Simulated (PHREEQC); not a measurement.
Predominance of Cu at 25 °C: total Cu 0.0007 mol/kgw, in an inert sodium salt; pH is set by adding NaOH or an inert acid, and the ionic strength runs from 0.0037 to 0.14 mol/kgw over the map. No CO2 enters from the air. The second axis is pe, inside the stability field of water, with full redox equilibrium. Solids allowed: Tenorite, CuMetal, Cuprite. Others were left out.  Each point names the form that holds most of the Cu.

Computed with PHREEQC (ion-association model, wateq4f.dat).

**Question.** Which form predominates at each of these points? (1) pH 2, pe 1 (Eh 0.06 V); (2) pH 4, pe 2 (Eh 0.12 V); (3) pH 12, pe 5 (Eh 0.30 V); (4) pH 8, pe 1 (Eh 0.06 V).

**Answer.** (1) CuMetal (solid); (2) CuMetal (solid); (3) Tenorite (solid); (4) Cuprite (solid).

Phases and species missing from the database can't appear, and slow reactions may keep a real system off this map.
